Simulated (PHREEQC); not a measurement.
NH3 is added in steps, without added water, to 1 kg of water holding 4.2 mmol/kgw HF, 0.14 mmol/kgw (NH4)2SiF6, 9.4 mmol/kgw H3BO3 and 13 mmol/kgw H2SO4, at 25 °C. Oxygen alone is held at its pressure in air (log pO2 = -0.68). No CO2 enters from the air. Only these solids could form: Quartz.

Base run: PHREEQC, ion-association model, phreeqc.dat. Each further column changes one thing. The table gives H2BO3- (mol/kgw).

```
NH3 added (mol)      base  0.0021 mol/kgw Na2SO4 added  HF from 0.0042 to 0.00462 mol/kgw  0.0027 mol/kgw LiOH added  no solid may form
---------------  --------  ---------------------------  ---------------------------------  -------------------------  -----------------
0                3.37e-10                     3.57e-10                           3.33e-10                   3.81e-10           3.37e-10
0.00875          5.24e-10                     5.56e-10                           5.16e-10                   6.27e-10           5.24e-10
0.0175            1.06e-9                      1.13e-9                            1.04e-9                    1.50e-9            1.06e-9
0.02625           7.43e-9                      7.74e-9                            6.88e-9                    4.50e-8            7.43e-9
0.035             0.00123                      0.00125                            0.00111                    0.00197            0.00123
0.04375           0.00302                      0.00307                            0.00294                    0.00358            0.00302
0.0525            0.00420                      0.00426                            0.00414                    0.00465            0.00420
0.06125           0.00503                      0.00509                            0.00497                    0.00539            0.00503
0.07              0.00563                      0.00569                            0.00559                    0.00594            0.00563
```

SiF6-2 is the database's only silicon fluoride. Real BF4- forms and hydrolyses slowly; the run takes it at equilibrium. In at least one series the solution becomes supersaturated in solids that the run did not let form, among them Quartz.
